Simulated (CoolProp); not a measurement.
Properties of CF3OCH3 (HFE-143m) along the isobar 7200 kPa (Tc = 104.8 °C, pc = 3645 kPa, ω = 0.289).

Values from CoolProp's reference Helmholtz-energy equation of state, Akasaka 2012.

```tsv
T (°C)	phase	Z	cp (kJ/(kg K))	cv (kJ/(kg K))	Joule-Thomson coefficient (K/MPa)	isothermal compressibility (1/MPa)	fugacity coefficient
22.65	liquid	0.2586	1.412	0.9809	-0.1597	0.003840	0.08254
33.95	liquid	…	1.440	0.9947	…	0.004633	0.1097
45.25	liquid	0.2555	1.473	1.009	-0.03418	0.005688	0.1416
56.55	liquid	0.2556	1.511	1.023	0.05557	0.007132	0.1784
67.85	liquid	0.2571	1.557	1.038	0.1738	…	0.2196
79.05	liquid	0.2603	…	1.053	0.3326	0.01218	0.2644
90.35	liquid	0.2658	1.686	1.069	0.5578	0.01689	0.3130
101.65	liquid	0.2746	1.784	1.086	0.8907	0.02479	0.3640
112.95	supercritical	0.2888	1.927	1.103	1.415	0.03937	…
124.25	supercritical	0.3124	2.142	1.121	2.301	0.06961	0.4684
135.55	supercritical	0.3531	2.391	1.138	3.717	0.1305	0.5184
146.85	supercritical	0.4147	2.385	1.150	5.149	0.1957	0.5642
```

Q: Complete the blanks.

A: 
- 33.95, Z: 0.2565
- 33.95, Joule-Thomson coefficient (K/MPa): -0.1041
- 67.85, isothermal compressibility (1/MPa): 0.009180
- 79.05, cp (kJ/(kg K)): 1.613
- 112.95, fugacity coefficient: 0.4163
